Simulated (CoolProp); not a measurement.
The fluid at 298.15 K and 0.222 MPa is throttled through a valve to 0.12 MPa with no heat exchange. The same conditions are run with several fluids, on thermodynamics alone (safety and materials aside).

Computed with CoolProp (reference Helmholtz-energy equation of state of each fluid (1-butene: Lemmon 2005; R1123: Akasaka 2020; carbonyl sulfide: Lemmon 2006; hydrogen sulfide: Lemmon 2006; sulfur dioxide: Gao 2016)).

### Question
Rank 1-butene, R1123, carbonyl sulfide, hydrogen sulfide, sulfur dioxide by temperature change (K), highest first.

### Answer
R1123 (-1.4), hydrogen sulfide (-1.8), carbonyl sulfide (-2.1), 1-butene (-3.0), sulfur dioxide (-4.0)

```
fluid             final density (kg/m³)
----------------  ---------------------
1-butene                           2.84
R1123                              4.04
carbonyl sulfide                   2.97
hydrogen sulfide                   1.68
sulfur dioxide                     3.21
```
